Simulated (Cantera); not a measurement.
## Equilibrium for hydrogen reduction and annealing atmospheres: FeS2 + H2 + H2O

Charge: 1 mol FeS2, a varied amount of H2, 0.43 mol H2O, equilibrated at 0.133 bar.

Method: chemical equilibrium by Gibbs-energy minimisation in Cantera with the NASA 1993 tables (ideal gas, pure condensed phases). Candidate condensed phases: Fe, FeO, Fe(OH)2, Fe(OH)3, FeS, FeSO4, FeS2, Fe2O3, Fe2(SO4)3, Fe3O4, H2O, H2SO4, S; 22 gas species. Metal and sulfide melt together well below either melting point, which pure phases cannot show. Mutual solubility and eutectic melting of coexisting phases are not modelled. FeS: taken at fixed stoichiometry. The numbers say what is thermodynamically allowed, not how fast it happens.

Q: Map the stable condensed phases over T = 1000, 1050, 1100, 1150, 1200, 1250, 1300, 1350, 1400, 1450, 1500, 1550, 1600, 1650 °C and n(H2) in mol = 130, 180, 230, 290, 340, 390, 440, 490, 540, 590, 640.

A: 
```
T in °C \ n(H2) in mol
         130 180 230 290 340 390 440 490 540 590 640
   1650    A   A   A   A   A   A   A   A   A   A   A
   1600    A   A   A   A   A   A   A   A   A   A   A
   1550    A   A   A   A   A   A   A   A   A   A   A
   1500    A   A   A   A   A   A   A   A   A   A   A
   1450    A   A   A   A   A   A   A   A   A   A   A
   1400    A   A   A   A   A   A   A   A   A   A   A
   1350    A   A   A   A   A   A   A   A   A   A   A
   1300    A   A   A   A   A   A   A   A   A   A   A
   1250    A   A   A   A   A   A   A   A   A   A   A
   1200    B   A   A   A   A   A   A   A   A   A   A
   1150    B   A   A   A   A   A   A   A   A   A   A
   1100    B   B   A   A   A   A   A   A   A   A   A
   1050    B   B   B   A   A   A   A   A   A   A   A
   1000    C   B   B   B   A   A   A   A   A   A   A
```
A: Fe; B: Fe + FeS; C: FeS.
